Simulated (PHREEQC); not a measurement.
Part of a PHREEQC output (ion-association model, phreeqc.dat) (species under 1e-09 mol/kgw left out):

```
Initial solution 1.

-----------------------------Solution composition------------------------------

	Elements           Molality       Moles

	Cl                5.110e-01   5.110e-01
	Cu(2)             2.500e-01   2.500e-01
	Na                1.100e-02   1.100e-02
	S(6)              2.600e-02   2.600e-02

----------------------------Description of solution----------------------------

                                       pH  =   1.466      Charge balance
                                       pe  =   4.000
    Specific Conductance (µS/cm,  25°C)  = 44750
                        Density (g/cm³)  =   1.02900
                               Volume (L)  =   1.00758
                        Activity of water  =   0.987
                 Ionic strength (mol/kgw)  =   6.658e-01
                       Mass of water (kg)  =   1.000e+00
                 Total alkalinity (eq/kg)  =  -5.200e-02
                       Temperature (°C)  =  25.00
                  Electrical balance (eq)  =  -1.485e-13
 Percent error, 100*(Cat-|An|)/(Cat+|An|)  =  -0.00
                               Iterations  =  10
                                  Total H  = 1.110644e+02
                                  Total O  = 5.561022e+01

----------------------------Distribution of species----------------------------

                                               Log       Log       Log    mole V
   Species          Molality    Activity  Molality  Activity     Gamma  cm³/mol

   H+              4.532e-02   3.423e-02    -1.344    -1.466    -0.122      0.00
   H2O             5.551e+01   9.869e-01     1.744    -0.006     0.000     18.07
Cl            5.110e-01
   Cl-             4.511e-01   2.849e-01    -0.346    -0.545    -0.200     18.79
   CuCl+           5.135e-02   3.234e-02    -1.289    -1.490    -0.201      1.88
   CuCl2           4.245e-03   4.948e-03    -2.372    -2.306     0.067     31.02
   CuCl3-          7.942e-06   5.002e-06    -5.100    -5.301    -0.201     (0)
   CuCl4-2         3.674e-08   7.142e-09    -7.435    -8.146    -0.711     (0)
Cu(2)         2.500e-01
   Cu+2            1.833e-01   4.217e-02    -0.737    -1.375    -0.638    -25.32
   CuCl+           5.135e-02   3.234e-02    -1.289    -1.490    -0.201      1.88
   CuSO4           1.105e-02   1.288e-02    -1.957    -1.890     0.067     13.09
   CuCl2           4.245e-03   4.948e-03    -2.372    -2.306     0.067     31.02
   CuCl3-          7.942e-06   5.002e-06    -5.100    -5.301    -0.201     (0)
   CuCl4-2         3.674e-08   7.142e-09    -7.435    -8.146    -0.711     (0)
   CuOH+           1.931e-08   1.216e-08    -7.714    -7.915    -0.201     (0)
Na            1.100e-02
   Na+             1.091e-02   7.830e-03    -1.962    -2.106    -0.144     -0.51
   NaSO4-          8.686e-05   5.872e-05    -4.061    -4.231    -0.170     21.16
S(6)          2.600e-02
   CuSO4           1.105e-02   1.288e-02    -1.957    -1.890     0.067     13.09
   SO4-2           8.185e-03   1.496e-03    -2.087    -2.825    -0.738     17.47
   HSO4-           6.675e-03   4.979e-03    -2.176    -2.303    -0.127     40.96
   NaSO4-          8.686e-05   5.872e-05    -4.061    -4.231    -0.170     21.16

------------------------------Saturation indices-------------------------------

  Phase               SI** log IAP   log K(298 K,   1 atm)

  H2(g)           -10.98    -14.08   -3.10  H2
  H2O(g)           -1.51     -0.01    1.50  H2O
  Halite           -4.22     -2.65    1.57  NaCl
  O2(g)           -61.34    -64.23   -2.89  O2

**For a gas, SI = log10(fugacity). Fugacity = pressure * phi / 1 atm.
  For ideal gases, phi = 1.
```

Problem. What share of the Cu does its main species hold, and what mean charge does dissolved Cu carry?

Solution. Cu+2 holds 73 % of the Cu; over all its species the charge per Cu is 1.67.

No solid was allowed to form. Rows of some solids may be left out of the saturation table. The pe isn't typed and stays at its default of 4, so the indices of metals, sulfur and redox gases mean little. The printed conductance leaves out ions that have no diffusion coefficient in the database.
